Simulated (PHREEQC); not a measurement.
PHREEQC input (ion-association model, phreeqc.dat):

```
SOLUTION 1
  temp 6.6
  units mmol/kgw
  pH 7 charge
  C(4) 3.2084
  K 36.4
  S(6) 15
END
```

Output (species under 1e-08 mol/kgw left out):

```
Initial solution 1.

-----------------------------Solution composition------------------------------

	Elements           Molality       Moles

	C(4)              3.208e-03   3.208e-03
	K                 3.640e-02   3.640e-02
	S(6)              1.500e-02   1.500e-02

----------------------------Description of solution----------------------------

                                       pH  =  11.149      Charge balance
                                       pe  =   4.000
    Specific Conductance (µS/cm,   7°C)  = 2695
                        Density (g/cm³)  =   1.00250
                               Volume (L)  =   1.00056
                        Activity of water  =   0.999
                 Ionic strength (mol/kgw)  =   5.198e-02
                       Mass of water (kg)  =   1.000e+00
                 Total alkalinity (eq/kg)  =   6.400e-03
                       Total CO2 (mol/kg)  =   3.208e-03
                       Temperature (°C)  =   6.60
                  Electrical balance (eq)  =  -3.346e-14
 Percent error, 100*(Cat-|An|)/(Cat+|An|)  =  -0.00
                               Iterations  =   8
                                  Total H  = 1.110132e+02
                                  Total O  = 5.557622e+01

----------------------------Distribution of species----------------------------

                                               Log       Log       Log    mole V
   Species          Molality    Activity  Molality  Activity     Gamma  cm³/mol

   OH-             3.739e-04   3.042e-04    -3.427    -3.517    -0.090     -5.13
   H2O             5.551e+01   9.991e-01     1.744    -0.000     0.000     18.02
C(4)          3.208e-03
   CO3-2           2.818e-03   1.341e-03    -2.550    -2.873    -0.322     -7.48
   HCO3-           3.907e-04   3.245e-04    -3.408    -3.489    -0.081     22.94
K             3.640e-02
   K+              3.528e-02   2.875e-02    -1.452    -1.541    -0.089      8.35
   KSO4-           1.118e-03   9.284e-04    -2.952    -3.032    -0.081     33.48
S(6)          1.500e-02
   SO4-2           1.388e-02   6.470e-03    -1.858    -2.189    -0.332     11.41
   KSO4-           1.118e-03   9.284e-04    -2.952    -3.032    -0.081     33.48

------------------------------Saturation indices-------------------------------

  Phase               SI** log IAP   log K(279 K,   1 atm)

  CO2(g)           -6.92     -8.14   -1.22  CO2
  H2(g)           -30.32    -33.36   -3.04  H2
  H2O(g)           -2.01     -0.00    2.01  H2O
  O2(g)           -29.25    -31.98   -2.73  O2

**For a gas, SI = log10(fugacity). Fugacity = pressure * phi / 1 atm.
  For ideal gases, phi = 1.
```

This is a speciation only: nothing precipitates in the calculation. Away from 25 °C the constants follow the database's enthalpies or fits; those with neither stay at their 25 °C values. Rows of some solids may be left out of the saturation table. The pe isn't typed and stays at its default of 4, so the indices of metals, sulfur and redox gases mean little. Solids whose constants lack an enthalpy keep their 25 °C log K in the table.
